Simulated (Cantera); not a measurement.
Standard-state values (1 bar) from the NASA 1993 polynomials, evaluated with Cantera. Values are per mole of reaction as written; species without (g) are pure solids or liquids, kept so even where they would boil at 1 bar.

2 CrN + 3 O₂(g) ⇌ 2 CrO₃(g) + 2 N(g)

```csv
T (K),ΔH° (kJ),ΔS° (J/K),ΔG° (kJ),log10 K
798,586.9,132.8,480.9,-31.48
898,[?],[?],[?],[?]
998,584.8,130.4,454.6,-23.79
1098,583.6,129.3,441.6,-21.01
1198,582.2,128.1,428.8,-18.69
1298,[?],[?],[?],[?]
1398,[?],[?],[?],[?]
```

### Question
What belongs in the gaps?

### Answer

- 898, ΔH° (kJ): 585.9
- 898, ΔS° (J/K): 131.6
- 898, ΔG° (kJ): 467.7
- 898, log10 K: -27.21
- 1298, ΔH° (kJ): 580.8
- 1298, ΔS° (J/K): 126.9
- 1298, ΔG° (kJ): 416.0
- 1298, log10 K: -16.74
- 1398, ΔH° (kJ): 579.1
- 1398, ΔS° (J/K): 125.7
- 1398, ΔG° (kJ): 403.4
- 1398, log10 K: -15.07
